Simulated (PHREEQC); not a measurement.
PHREEQC input (ion-association model, phreeqc.dat):

```
SOLUTION 1
  temp 20
  units mol/kgw
  pH 7 charge
  Cl 0.1011
  Zn 0.0495
  B 0.093
END
```

Output (species under 1e-12 mol/kgw left out):

```
Initial solution 1.

-----------------------------Solution composition------------------------------

	Elements           Molality       Moles

	B                 9.300e-02   9.300e-02
	Cl                1.011e-01   1.011e-01
	Zn                4.950e-02   4.950e-02

----------------------------Description of solution----------------------------

                                       pH  =   2.768      Charge balance
                                       pe  =   4.000
    Specific Conductance (µS/cm,  20°C)  = 8797
                        Density (g/cm³)  =   1.00651
                               Volume (L)  =   1.00603
                        Activity of water  =   0.996
                 Ionic strength (mol/kgw)  =   1.435e-01
                       Mass of water (kg)  =   1.000e+00
                 Total alkalinity (eq/kg)  =  -2.100e-03
                       Temperature (°C)  =  20.00
                  Electrical balance (eq)  =   1.110e-11
 Percent error, 100*(Cat-|An|)/(Cat+|An|)  =   0.00
                               Iterations  =   9
                                  Total H  = 1.112935e+02
                                  Total O  = 5.578522e+01

----------------------------Distribution of species----------------------------

                                               Log       Log       Log    mole V
   Species          Molality    Activity  Molality  Activity     Gamma  cm³/mol

   H+              2.100e-03   1.705e-03    -2.678    -2.768    -0.090      0.00
   OH-             5.438e-12   3.998e-12   -11.265   -11.398    -0.134     -3.86
   H2O             5.551e+01   9.959e-01     1.744    -0.002     0.000     18.05
B             9.300e-02
   H3BO3           9.300e-02   9.613e-02    -1.032    -1.017     0.014     38.83
   H2BO3-          3.872e-08   2.957e-08    -7.412    -7.529    -0.117     (0)
Cl            1.011e-01
   Cl-             9.745e-02   7.230e-02    -1.011    -1.141    -0.130     18.22
   ZnCl+           3.238e-03   2.411e-03    -2.490    -2.618    -0.128    -19.46
   ZnCl2           1.731e-04   1.789e-04    -3.762    -3.747     0.014    112.53
   ZnCl3-          1.890e-05   1.407e-05    -4.724    -4.852    -0.128     15.66
   ZnCl4-2         1.455e-06   4.899e-07    -5.837    -6.310    -0.473    146.11
   ZnOHCl          2.098e-08   2.168e-08    -7.678    -7.664     0.014     (0)
Zn            4.950e-02
   Zn+2            4.607e-02   1.551e-02    -1.337    -1.809    -0.473    -24.27
   ZnCl+           3.238e-03   2.411e-03    -2.490    -2.618    -0.128    -19.46
   ZnCl2           1.731e-04   1.789e-04    -3.762    -3.747     0.014    112.53
   ZnCl3-          1.890e-05   1.407e-05    -4.724    -4.852    -0.128     15.66
   ZnCl4-2         1.455e-06   4.899e-07    -5.837    -6.310    -0.473    146.11
   ZnOHCl          2.098e-08   2.168e-08    -7.678    -7.664     0.014     (0)
   ZnOH+           8.844e-09   6.752e-09    -8.053    -8.171    -0.117     (0)

------------------------------Saturation indices-------------------------------

  Phase               SI** log IAP   log K(293 K,   1 atm)

  H2(g)           -13.58    -16.66   -3.09  H2
  H2O(g)           -1.64     -0.00    1.63  H2O
  O2(g)           -57.84    -60.70   -2.85  O2
  Zn(OH)2(e)       -7.78      3.72   11.50  Zn(OH)2

**For a gas, SI = log10(fugacity). Fugacity = pressure * phi / 1 atm.
  For ideal gases, phi = 1.
```

This is a speciation only: nothing precipitates in the calculation. Rows of some solids may be left out of the saturation table. The pe isn't typed and stays at its default of 4, so the indices of metals, sulfur and redox gases mean little.
